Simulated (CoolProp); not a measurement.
A single-stage vapour-compression cycle with the fluid: evaporating at 296.15 K (dew point), condensing at 351.15 K (bubble point), superheat 2 K, subcooling 0 K, compressor efficiency 0.85, no pressure losses. The same conditions are run with several fluids, on thermodynamics alone (safety and materials aside).

The numbers come from the reference Helmholtz-energy equation of state of each fluid (R1234ze(E): Thol 2016; R365MFC: Lemmon 2016; R123: Younglove 1994; neopentane: Lemmon 2006; n-butane: Bücker 2006; R1234yf: Lemmon 2022) in CoolProp.

Q: Rank R1234ze(E), R365MFC, R123, neopentane, n-butane, R1234yf by cooling COP, highest first.

A: R123 (3.57), R365MFC (3.35), n-butane (3.31), neopentane (3.13), R1234ze(E) (2.85), R1234yf (2.38)

| fluid | pressure ratio | discharge temperature (K) | refrigerating effect (kJ/kg) | volumetric capacity (kJ/m³) |
|---|---|---|---|---|
| R1234ze(E) | 4.10 | 354.7 | 87.6 | 2150 |
| R365MFC | 6.37 | 351.2 | 119 | 384 |
| R123 | 5.48 | 352.7 | 116 | 628 |
| neopentane | 4.38 | 351.1 | 172 | 857 |
| n-butane | 4.24 | 351.2 | 223 | 1290 |
| R1234yf | 3.75 | 354.8 | 63.1 | 2230 |

The compression ends wet for: R365MFC; neopentane; n-butane.
